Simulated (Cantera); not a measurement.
An isothermal, constant-pressure homogeneous reactor starts with 1.51 % C₂H₆, 4.24 % O₂, 94.3 % N₂, at 1025 K and 1.01 bar.

Model: GRI-Mech 3.0 (53 species, 325 reactions), integrated in Cantera. The temperature is held fixed by assumption; the heat of reaction is taken as removed at once.

One state of this run: x C₂H₆ = 1.94e-7; x O₂ = 0.000161; x H₂O = 0.0411; x OH = 2.41e-8; x H₂O₂ = 2.56e-9; x HO₂ = 1.18e-7. x: mole fraction; the columns are a selection and need not sum to one.

**Question.** Which value of t (s) does it belong to?
A. 0.000191
B. 1.21
C. 5.76e-6
D. 0.00632

**Answer.** B, 1.21
